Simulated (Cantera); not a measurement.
## Al2O3 + MgO + O2 + MgCl2 (silicates and aluminates)

Feed: 1 mol Al2O3, 0.73 mol MgO, 0.54 mol O2, 0.16 mol MgCl2, held at 1198.15 K.

These are equilibrium values from Cantera (NASA tables, ideal gas, pure condensed phases), not measurements of a reactor. Candidate condensed phases: Al, AlCl3, Al2O3, Mg, MgAl2O4, MgCl2, MgO; 22 gas species. Mutual solubility and eutectic melting of coexisting phases are not modelled. Condensed phases not in the tables: alloys, solid solutions and most ternary compounds. The numbers say what is thermodynamically allowed, not how fast it happens.

From 0.000100 bar to 10.0 bar the condensed part is Al2O3(s) + MgAl2O4(s). The main Al-bearing gas is AlCl3 throughout.

```json
[
 {"P (Pa)": "10", "log p O2": "-4.17", "log p Cl2": "-4.84", "log p Cl": "-4.75", "log p MgCl2": "-6.76", "n Al2O3(s)": "0.111", "n MgAl2O4(s)": "0.889"},
 {"P (Pa)": "68", "log p O2": "-3.31", "log p Cl2": "-3.85", "log p Cl": "-4.26", "log p MgCl2": "-6.21", "n Al2O3(s)": "0.111", "n MgAl2O4(s)": "0.889"},
 {"P (Pa)": "460", "log p O2": "-2.47", "log p Cl2": "-2.96", "log p Cl": "-3.82", "log p MgCl2": "-5.74", "n Al2O3(s)": "0.110", "n MgAl2O4(s)": "0.890"},
 {"P (Pa)": "3200", "log p O2": "-1.63", "log p Cl2": "-2.10", "log p Cl": "-3.38", "log p MgCl2": "-5.29", "n Al2O3(s)": "0.110", "n MgAl2O4(s)": "0.890"},
 {"P (Pa)": "22000", "log p O2": "-0.79", "log p Cl2": "-1.25", "log p Cl": "-2.96", "log p MgCl2": "-4.87", "n Al2O3(s)": "0.110", "n MgAl2O4(s)": "0.890"},
 {"P (Pa)": "150000", "log p O2": "0.05", "log p Cl2": "-0.41", "log p Cl": "-2.54", "log p MgCl2": "-4.45", "n Al2O3(s)": "0.110", "n MgAl2O4(s)": "0.890"},
 {"P (Pa)": "1000000", "log p O2": "0.87", "log p Cl2": "0.41", "log p Cl": "-2.13", "log p MgCl2": "-4.03", "n Al2O3(s)": "0.110", "n MgAl2O4(s)": "0.890"}
]
```
log p: log10 of the partial pressure in bar; n: condensed amount in mol.
